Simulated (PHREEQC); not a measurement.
Part of a PHREEQC output (ion-association model, phreeqc.dat) (species under 1e-09 mol/kgw left out):

```
Initial solution 1.

-----------------------------Solution composition------------------------------

	Elements           Molality       Moles

	B                 8.100e-02   8.100e-02
	K                 6.700e-03   6.700e-03
	N(5)              6.700e-03   6.700e-03
	S(6)              7.300e-03   7.300e-03

----------------------------Description of solution----------------------------

                                       pH  =   1.984      Charge balance
                                       pe  =   4.000
    Specific Conductance (µS/cm,  25°C)  = 5283
                        Density (g/cm³)  =   0.99982
                               Volume (L)  =   1.00659
                        Activity of water  =   0.998
                 Ionic strength (mol/kgw)  =   2.265e-02
                       Mass of water (kg)  =   1.000e+00
                 Total alkalinity (eq/kg)  =  -1.460e-02
                       Temperature (°C)  =  25.00
                  Electrical balance (eq)  =   6.148e-11
 Percent error, 100*(Cat-|An|)/(Cat+|An|)  =   0.00
                               Iterations  =   9
                                  Total H  = 1.112700e+02
                                  Total O  = 5.579852e+01

----------------------------Distribution of species----------------------------

                                               Log       Log       Log    mole V
   Species          Molality    Activity  Molality  Activity     Gamma  cm³/mol

   H+              1.174e-02   1.039e-02    -1.930    -1.984    -0.053      0.00
   H2O             5.551e+01   9.981e-01     1.744    -0.001     0.000     18.07
B             8.100e-02
   H3BO3           8.100e-02   8.142e-02    -1.092    -1.089     0.002     39.23
   H2BO3-          5.218e-09   4.511e-09    -8.282    -8.346    -0.063     (0)
K             6.700e-03
   K+              6.588e-03   5.671e-03    -2.181    -2.246    -0.065      9.11
   KSO4-           1.122e-04   9.759e-05    -3.950    -4.011    -0.061     34.22
N(5)          6.700e-03
   NO3-            6.700e-03   5.744e-03    -2.174    -2.241    -0.067     29.60
S(6)          7.300e-03
   SO4-2           4.326e-03   2.449e-03    -2.364    -2.611    -0.247     14.96
   HSO4-           2.861e-03   2.473e-03    -2.543    -2.607    -0.063     40.39
   KSO4-           1.122e-04   9.759e-05    -3.950    -4.011    -0.061     34.22

------------------------------Saturation indices-------------------------------

  Phase               SI** log IAP   log K(298 K,   1 atm)

  H2(g)           -12.02    -15.12   -3.10  H2
  H2O(g)           -1.50     -0.00    1.50  H2O
  O2(g)           -59.26    -62.15   -2.89  O2

**For a gas, SI = log10(fugacity). Fugacity = pressure * phi / 1 atm.
  For ideal gases, phi = 1.
```

**Question.** What share of the S does its main species hold, and what mean charge does dissolved S carry?

**Answer.** SO4-2 holds 59 % of the S; over all its species the charge per S is -1.59.

No solid was allowed to form. Rows of some solids may be left out of the saturation table. The pe isn't typed and stays at its default of 4, so the indices of metals, sulfur and redox gases mean little.
